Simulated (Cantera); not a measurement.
An adiabatic, constant-pressure homogeneous reactor starts with C3H8 : O2 : N2 = 1 : 16.1 : 60.6 (molar parts), at 1700 K and 1.10 bar. Integrator tolerance rtol = 1e-08.

Detailed kinetics in Cantera: GRI-Mech 3.0 (53 species, 325 reactions). GRI-Mech 3.0 was tuned for natural gas; its chemistry of propane as a main component is partial and can be far from experiment.

What does this change do: constant volume in place of constant pressure?


```
quantity                                                            before                                    after
---------------------------------  ---------------------------------------  ---------------------------------------
time of steepest temperature rise                                  17.4 µs                                  16.6 µs
temperature at 2.00 s                                               2314 K                                   2447 K
equilibrium temperature                                             2314 K                                   2447 K
x(C3H8) at 2.00 s                    <1e-12 (gas-phase equilibrium <1e-12)    <1e-12 (gas-phase equilibrium <1e-12)
x(O2) at 2.00 s                        0.133 (gas-phase equilibrium 0.133)      0.130 (gas-phase equilibrium 0.130)
x(N2O) at 2.00 s                   7.26e-7 (gas-phase equilibrium 7.26e-7)  1.12e-6 (gas-phase equilibrium 1.12e-6)
x(H2O2) at 2.00 s                  8.41e-8 (gas-phase equilibrium 8.41e-8)  1.34e-7 (gas-phase equilibrium 1.34e-7)
x(CH2CO) at 2.00 s                   <1e-12 (gas-phase equilibrium <1e-12)    <1e-12 (gas-phase equilibrium <1e-12)
```
